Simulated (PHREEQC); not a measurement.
PHREEQC input (ion-association model, wateq4f.dat):

```
SOLUTION 1
  temp 25
  units mmol/kgw
  pH 7 charge
  Cl 10.8
  Cu(2) 5.4
  B 0.2
  F 0.8
  S(6) 0.031
  Na 0.062
END
```

Output:

```
Initial solution 1.

-----------------------------Solution composition------------------------------

	Elements           Molality       Moles

	B                 2.000e-04   2.000e-04
	Cl                1.080e-02   1.080e-02
	Cu(2)             5.400e-03   5.400e-03
	F                 8.000e-04   8.000e-04
	Na                6.200e-05   6.200e-05
	S(6)              3.100e-05   3.100e-05

----------------------------Description of solution----------------------------

                                       pH  =   3.340      Charge balance
                                       pe  =   4.000
                        Activity of water  =   1.000
                 Ionic strength (mol/kgw)  =   1.652e-02
                       Mass of water (kg)  =   1.000e+00
                 Total alkalinity (eq/kg)  =  -8.000e-04
                       Temperature (°C)  =  25.00
                  Electrical balance (eq)  =   4.578e-16
 Percent error, 100*(Cat-|An|)/(Cat+|An|)  =   0.00
                               Iterations  =   9
                                  Total H  = 1.110138e+02
                                  Total O  = 5.550694e+01

----------------------------Distribution of species----------------------------

                                               Log       Log       Log    mole V
   Species          Molality    Activity  Molality  Activity     Gamma  cm³/mol

   H+              5.096e-04   4.568e-04    -3.293    -3.340    -0.048      0.00
   OH-             2.499e-11   2.191e-11   -10.602   -10.659    -0.057     (0)
   H2O             5.551e+01   9.997e-01     1.744    -0.000     0.000     18.07
B             2.000e-04
   H3BO3           1.989e-04   1.996e-04    -3.701    -3.700     0.002     (0)
   BF2(OH)2-       7.906e-07   6.897e-07    -6.102    -6.161    -0.059     (0)
   BF3OH-          1.668e-07   1.455e-07    -6.778    -6.837    -0.059     (0)
   BF4-            1.307e-07   1.140e-07    -6.884    -6.943    -0.059     (0)
   BF(OH)3-        3.835e-08   3.346e-08    -7.416    -7.475    -0.059     (0)
   H2BO3-          2.883e-10   2.515e-10    -9.540    -9.600    -0.059     (0)
Cl            1.080e-02
   Cl-             1.071e-02   9.392e-03    -1.970    -2.027    -0.057     (0)
   CuCl+           9.361e-05   8.227e-05    -4.029    -4.085    -0.056     (0)
   CuCl2           4.134e-07   4.149e-07    -6.384    -6.382     0.002     (0)
   CuCl3-          1.573e-11   1.383e-11   -10.803   -10.859    -0.056     (0)
   CuCl4-2         1.071e-15   6.508e-16   -14.970   -15.187    -0.217     (0)
Cu(2)         5.400e-03
   Cu+2            5.269e-03   3.255e-03    -2.278    -2.488    -0.209     (0)
   CuCl+           9.361e-05   8.227e-05    -4.029    -4.085    -0.056     (0)
   CuF+            2.834e-05   2.493e-05    -4.548    -4.603    -0.056     (0)
   CuSO4           8.690e-06   8.723e-06    -5.061    -5.059     0.002     (0)
   CuCl2           4.134e-07   4.149e-07    -6.384    -6.382     0.002     (0)
   CuOH+           8.104e-08   7.122e-08    -7.091    -7.147    -0.056     (0)
   Cu2(OH)2+2      3.703e-09   2.220e-09    -8.431    -8.654    -0.222     (0)
   Cu(OH)2         3.244e-10   3.257e-10    -9.489    -9.487     0.002     (0)
   CuCl3-          1.573e-11   1.383e-11   -10.803   -10.859    -0.056     (0)
   CuCl4-2         1.071e-15   6.508e-16   -14.970   -15.187    -0.217     (0)
   Cu(OH)3-        4.880e-20   4.294e-20   -19.312   -19.367    -0.056     (0)
   Cu(OH)4-2       3.128e-29   1.875e-29   -28.505   -28.727    -0.222     (0)
F             8.000e-04
   F-              4.802e-04   4.210e-04    -3.319    -3.376    -0.057     (0)
   HF              2.873e-04   2.884e-04    -3.542    -3.540     0.002     (0)
   CuF+            2.834e-05   2.493e-05    -4.548    -4.603    -0.056     (0)
   BF2(OH)2-       7.906e-07   6.897e-07    -6.102    -6.161    -0.059     (0)
   HF2-            5.314e-07   4.659e-07    -6.275    -6.332    -0.057     (0)
   H2F2            2.160e-07   2.168e-07    -6.666    -6.664     0.002     (0)
   BF3OH-          1.668e-07   1.455e-07    -6.778    -6.837    -0.059     (0)
   BF4-            1.307e-07   1.140e-07    -6.884    -6.943    -0.059     (0)
   BF(OH)3-        3.835e-08   3.346e-08    -7.416    -7.475    -0.059     (0)
   NaF             1.318e-08   1.323e-08    -7.880    -7.878     0.002     (0)
H(0)          2.943e-18
   H2              1.472e-18   1.477e-18   -17.832   -17.831     0.002     (0)
Na            6.200e-05
   Na+             6.198e-05   5.463e-05    -4.208    -4.263    -0.055     (0)
   NaF             1.318e-08   1.323e-08    -7.880    -7.878     0.002     (0)
   NaSO4-          4.064e-09   3.594e-09    -8.391    -8.444    -0.053     (0)
O(0)          0.000e+00
   O2              0.000e+00   0.000e+00   -56.721   -56.719     0.002     (0)
S(6)          3.100e-05
   SO4-2           2.164e-05   1.313e-05    -4.665    -4.882    -0.217     (0)
   CuSO4           8.690e-06   8.723e-06    -5.061    -5.059     0.002     (0)
   HSO4-           6.619e-07   5.830e-07    -6.179    -6.234    -0.055     (0)
   NaSO4-          4.064e-09   3.594e-09    -8.391    -8.444    -0.053     (0)

------------------------------Saturation indices-------------------------------

  Phase               SI** log IAP   log K(298 K,   1 atm)

  Antlerite        -7.27      1.02    8.29  Cu3(OH)4SO4
  Atacamite        -4.32      3.02    7.34  Cu2(OH)3Cl
  Brochantite     -10.13      5.21   15.34  Cu4(OH)6SO4
  Chalcanthite     -4.73     -7.37   -2.64  CuSO4:5H2O
  Cu(OH)2          -4.45      4.19    8.64  Cu(OH)2
  CuF2             -8.62     -9.24   -0.62  CuF2
  CuF2:2H2O        -4.69     -9.24   -4.55  CuF2:2H2O
  CuOCuSO4        -14.71     -3.18   11.53  CuO:CuSO4
  CuSO4           -10.38     -7.37    3.01  CuSO4
  H2(g)           -14.68    -17.83   -3.15  H2
  H2O(g)           -1.51     -0.00    1.51  H2O
  Halite           -7.87     -6.29    1.58  NaCl
  Langite         -11.58      5.21   16.79  Cu4(OH)6SO4:H2O
  Melanothallite  -10.27     -6.54    3.73  CuCl2
  Mirabilite      -12.29    -13.41   -1.11  Na2SO4:10H2O
  O2(g)           -53.83    -56.72   -2.89  O2
  Tenorite         -3.43      4.19    7.62  CuO
  Thenardite      -13.23    -13.41   -0.18  Na2SO4

**For a gas, SI = log10(fugacity). Fugacity = pressure * phi / 1 atm.
  For ideal gases, phi = 1.
```

This is a speciation only: nothing precipitates in the calculation. Species that the database lacks are ignored. Real BF4- forms and hydrolyses slowly; the run takes it at equilibrium. Rows of some solids may be left out of the saturation table. The pe isn't typed and stays at its default of 4, so the indices of metals, sulfur and redox gases mean little.
